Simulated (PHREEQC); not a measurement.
Part of a PHREEQC output (ion-association model, phreeqc.dat) (species under 1e-09 mol/kgw left out):

```
Initial solution 1.

-----------------------------Solution composition------------------------------

	Elements           Molality       Moles

	Cl                2.500e-04   2.500e-04
	Mg                2.500e-01   2.500e-01
	N(5)              2.600e-02   2.600e-02
	Na                2.500e-04   2.500e-04
	Pb                1.300e-02   1.300e-02
	S(6)              2.500e-01   2.500e-01

----------------------------Description of solution----------------------------

                                       pH  =   5.633      Charge balance
                                       pe  =   4.000
    Specific Conductance (µS/cm,  25°C)  = 15592
                        Density (g/cm³)  =   1.03039
                               Volume (L)  =   1.00391
                        Activity of water  =   0.993
                 Ionic strength (mol/kgw)  =   4.308e-01
                       Mass of water (kg)  =   1.000e+00
                 Total alkalinity (eq/kg)  =   1.674e-15
                       Temperature (°C)  =  25.00
                  Electrical balance (eq)  =  -2.667e-12
 Percent error, 100*(Cat-|An|)/(Cat+|An|)  =  -0.00
                               Iterations  =  11
                                  Total H  = 1.110125e+02
                                  Total O  = 5.658423e+01

----------------------------Distribution of species----------------------------

                                               Log       Log       Log    mole V
   Species          Molality    Activity  Molality  Activity     Gamma  cm³/mol

   H+              3.026e-06   2.328e-06    -5.519    -5.633    -0.114      0.00
   OH-             6.702e-09   4.319e-09    -8.174    -8.365    -0.191     -3.05
   H2O             5.551e+01   9.935e-01     1.744    -0.003     0.000     18.07
Cl            2.500e-04
   Cl-             2.439e-04   1.610e-04    -3.613    -3.793    -0.180     18.65
   PbCl+           6.057e-06   4.426e-06    -5.218    -5.354    -0.136      8.19
   PbCl2           1.023e-09   1.129e-09    -8.990    -8.947     0.043     34.97
Mg            2.500e-01
   MgSO4           1.416e-01   1.564e-01    -0.849    -0.806     0.043      5.84
   Mg+2            1.084e-01   3.224e-02    -0.965    -1.492    -0.526    -20.63
   MgOH+           6.887e-08   4.996e-08    -7.162    -7.301    -0.139     (0)
N(5)          2.600e-02
   NO3-            2.577e-02   1.614e-02    -1.589    -1.792    -0.203     30.12
   PbNO3+          2.256e-04   1.649e-04    -3.647    -3.783    -0.136     (0)
Na            2.500e-04
   Na+             2.259e-04   1.626e-04    -3.646    -3.789    -0.143     -0.69
   NaSO4-          2.408e-05   1.687e-05    -4.618    -4.773    -0.155     19.58
Pb            1.300e-02
   PbSO4           7.277e-03   8.036e-03    -2.138    -2.095     0.043     (0)
   Pb(SO4)2-2      3.059e-03   8.727e-04    -2.514    -3.059    -0.545     (0)
   Pb+2            2.421e-03   6.906e-04    -2.616    -3.161    -0.545    -14.40
   PbNO3+          2.256e-04   1.649e-04    -3.647    -3.783    -0.136     (0)
   PbOH+           7.863e-06   5.746e-06    -5.104    -5.241    -0.136     (0)
   PbCl+           6.057e-06   4.426e-06    -5.218    -5.354    -0.136      8.19
   Pb2OH+3         1.494e-06   8.884e-08    -5.826    -7.051    -1.226     (0)
   PbCl2           1.023e-09   1.129e-09    -8.990    -8.947     0.043     34.97
S(6)          2.500e-01
   MgSO4           1.416e-01   1.564e-01    -0.849    -0.806     0.043      5.84
   SO4-2           9.494e-02   2.069e-02    -1.023    -1.684    -0.662     16.87
   PbSO4           7.277e-03   8.036e-03    -2.138    -2.095     0.043     (0)
   Pb(SO4)2-2      3.059e-03   8.727e-04    -2.514    -3.059    -0.545     (0)
   NaSO4-          2.408e-05   1.687e-05    -4.618    -4.773    -0.155     19.58
   HSO4-           6.409e-06   4.684e-06    -5.193    -5.329    -0.136     40.83

------------------------------Saturation indices-------------------------------

  Phase               SI** log IAP   log K(298 K,   1 atm)

  Anglesite         2.95     -4.84   -7.79  PbSO4
  H2(g)           -19.31    -22.42   -3.10  H2
  H2O(g)           -1.51     -0.00    1.50  H2O
  Halite           -9.15     -7.58    1.57  NaCl
  O2(g)           -44.66    -47.55   -2.89  O2
  Pb(OH)2          -0.05      8.10    8.15  Pb(OH)2

**For a gas, SI = log10(fugacity). Fugacity = pressure * phi / 1 atm.
  For ideal gases, phi = 1.
```

Problem. What share of the Cl does its main species hold, and what mean charge does dissolved Cl carry?

Solution. Cl- holds 98 % of the Cl; over all its species the charge per Cl is -0.95.

This is a speciation only: nothing precipitates in the calculation. The solution is supersaturated, for example in Anglesite, so a real one may precipitate; this is no full list. Rows of some solids may be left out of the saturation table. The pe isn't typed and stays at its default of 4, so the indices of metals, sulfur and redox gases mean little.
